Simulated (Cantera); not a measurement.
**Ignition delay**

Mixture: C2H4 : O2 : N2 = 1 : 5.45 : 22.9 (molar parts), at 0.640 bar, adiabatic and at constant pressure. Ignition delay is the time to a rise of 400 K.

Computed with Cantera and GRI-Mech 3.0 (53 species, 325 reactions). GRI-Mech 3.0 was tuned for natural gas; its chemistry of ethylene as a main component is partial and can be far from experiment.

| T0 (K) | delay (ms) |
|---|---|
| 1050 | 20.0 |
| 1100 | 3.89 |
| 1150 | 0.955 |
| 1200 | 0.432 |
| 1250 | 0.262 |
| 1300 | 0.180 |
| 1350 | 0.133 |

| Item | Result |
|---|---|
| apparent activation energy between 1250 and 1350 K | 95 kJ/mol |
